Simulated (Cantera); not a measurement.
Charge: 1 mol Ti, 0.1 mol CO, 19 mol N2, at 105 Torr.

These are equilibrium values from Cantera (NASA tables, ideal gas, pure condensed phases), not measurements of a reactor. Candidate condensed phases: C, Ti, TiC, TiN, TiO, TiO2, Ti2O3, Ti3O5, Ti4O7; 27 gas species. TiN: taken at fixed stoichiometry. The numbers say what is thermodynamically allowed, not how fast it happens.

x: gas mole fraction; n: condensed amount in mol.

| T (K) | x N2 | x CO | x CO2 | x CN | x C2N2 | n C(graphite) | n TiN(s) | n TiO2(rutile) |
|---|---|---|---|---|---|---|---|---|
| 925 | 0.999 | 0.000526 | 1.17e-7 | <1e-12 | <1e-12 | 0.0902 | 0.955 | 0.0451 |
| 1025 | 0.995 | 0.00537 | 1.39e-6 | <1e-12 | <1e-12 | 2.59e-5 | 1.00 | 0 |
| 1125 | 0.995 | 0.00538 | … | <1e-12 | <1e-12 | 0 | 1.00 | 0 |
| 1225 | 0.995 | 0.00538 | 5.42e-8 | <1e-12 | 1.24e-11 | 0 | 1.00 | 0 |
| 1325 | 0.995 | 0.00538 | 1.56e-8 | 2.36e-12 | 1.26e-10 | 0 | 1.00 | 0 |
| 1425 | 0.995 | 0.00538 | 5.40e-9 | 3.84e-11 | 9.21e-10 | 0 | 1.00 | 0 |
| 1525 | 0.995 | 0.00538 | 3.73e-9 | … | … | 0 | 1.00 | 0 |
| 1625 | 0.995 | 0.00538 | 3.88e-9 | 8.99e-10 | 1.49e-9 | 0 | 1.00 | 0 |
| 1725 | 0.995 | 0.00538 | 4.53e-9 | 2.48e-9 | 1.03e-9 | 0 | 1.00 | 0 |
| 1825 | 0.995 | 0.00538 | 6.14e-9 | 5.21e-9 | 5.39e-10 | 0 | 1.00 | 0 |

**Question.** Complete the blanks.

**Answer.** 
- 1525, x CN: 2.50e-10
- 1525, x C2N2: 1.74e-9
- 1125, x CO2: 2.37e-7
